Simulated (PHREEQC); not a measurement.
Part of a PHREEQC output (ion-association model, phreeqc.dat) (species under 1e-09 mol/kgw left out):

```
Initial solution 1.

-----------------------------Solution composition------------------------------

	Elements           Molality       Moles

	Cl                6.053e-02   6.053e-02
	Fe(3)             4.200e-05   4.200e-05
	K                 1.400e-03   1.400e-03

----------------------------Description of solution----------------------------

                                       pH  =   1.302      Charge balance
                                       pe  =   4.000
    Specific Conductance (µS/cm,  25°C)  = 21821
                        Density (g/cm³)  =   0.99819
                               Volume (L)  =   1.00408
                        Activity of water  =   0.998
                 Ionic strength (mol/kgw)  =   6.059e-02
                       Mass of water (kg)  =   1.000e+00
                 Total alkalinity (eq/kg)  =  -5.908e-02
                       Temperature (°C)  =  25.00
                  Electrical balance (eq)  =   1.089e-16
 Percent error, 100*(Cat-|An|)/(Cat+|An|)  =   0.00
                               Iterations  =  14
                                  Total H  = 1.110714e+02
                                  Total O  = 5.550622e+01

----------------------------Distribution of species----------------------------

                                               Log       Log       Log    mole V
   Species          Molality    Activity  Molality  Activity     Gamma  cm³/mol

   H+              5.900e-02   4.991e-02    -1.229    -1.302    -0.073      0.00
   H2O             5.551e+01   9.979e-01     1.744    -0.001     0.000     18.07
Cl            6.053e-02
   Cl-             6.051e-02   4.850e-02    -1.218    -1.314    -0.096     18.27
   FeCl+2          1.643e-05   7.211e-06    -4.784    -5.142    -0.358     (0)
   FeCl2+          1.919e-06   1.562e-06    -5.717    -5.806    -0.089     (0)
   FeCl3           7.473e-09   7.578e-09    -8.127    -8.120     0.006     (0)
Fe(3)         4.200e-05
   Fe+3            2.219e-05   4.923e-06    -4.654    -5.308    -0.654     (0)
   FeCl+2          1.643e-05   7.211e-06    -4.784    -5.142    -0.358     (0)
   FeCl2+          1.919e-06   1.562e-06    -5.717    -5.806    -0.089     (0)
   FeOH+2          1.448e-06   6.355e-07    -5.839    -6.197    -0.358     (0)
   FeCl3           7.473e-09   7.578e-09    -8.127    -8.120     0.006     (0)
   Fe(OH)2+        5.145e-09   4.208e-09    -8.289    -8.376    -0.087     (0)
K             1.400e-03
   K+              1.400e-03   1.120e-03    -2.854    -2.951    -0.097      9.19

------------------------------Saturation indices-------------------------------

  Phase               SI** log IAP   log K(298 K,   1 atm)

  Fe(OH)3(a)       -6.30     -1.41    4.89  Fe(OH)3
  Goethite         -0.40     -1.40   -1.00  FeOOH
  H2(g)           -10.65    -13.75   -3.10  H2
  H2O(g)           -1.50     -0.00    1.50  H2O
  Hematite          1.20     -2.81   -4.01  Fe2O3
  O2(g)           -61.98    -64.87   -2.89  O2
  Sylvite          -5.17     -4.27    0.90  KCl

**For a gas, SI = log10(fugacity). Fugacity = pressure * phi / 1 atm.
  For ideal gases, phi = 1.
```

What share of the Fe does its main species hold, and what mean charge does dissolved Fe carry?

Fe+3 holds 53 % of the Fe; over all its species the charge per Fe is 2.48.

This is a speciation only: nothing precipitates in the calculation. Saturation is exceeded, for instance for Hematite (slow to form); the values hold only as long as no solid forms. Rows of some solids may be left out of the saturation table. The pe isn't typed and stays at its default of 4, so the indices of metals, sulfur and redox gases mean little.
